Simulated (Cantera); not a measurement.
SiO2 + NF3 + N2 (oxide etching and cleaning by halides)

Input: 1 mol SiO2, 0.92 mol NF3, 39 mol N2.

Cantera equilibrium calculation (NASA polynomials, part measured and part estimated; ideal gas, pure solids and liquids). Candidate condensed phases: Si, SiO2, Si2N2O, Si3N4; 28 gas species. The tables' values for SiF2, SiF3 are old estimates. The tables hold silica as quartz up to 1696 K and as liquid above; real silica turns to tridymite and cristobalite and melts near 1996 K. Equilibrium is a limit: real reactors are often held back by kinetics, nucleation or transport.

Stable condensed phases:

```
T in K \ P in Pa
              1    5.2     27    140    720   3700  19000 100000
   1900       A      A      B      B      B      B      B      B
   1800       A      B      B      B      B      B      B      B
   1700       B      B      B      B      B      B      B      B
   1600       B      B      B      B      B      B      B      B
   1500       B      B      B      B      B      B      B      B
   1400       B      B      B      B      B      B      B      B
   1300       B      B      B      B      B      B      B      B
   1200       B      B      B      B      B      B      B      B
   1100       B      B      B      B      B      B      B      B
   1000       B      B      B      B      B      B      B      B
    900       B      B      B      B      B      B      B      B
    800       B      B      B      B      B      B      B      B
```

A: gas only; B: SiO2.
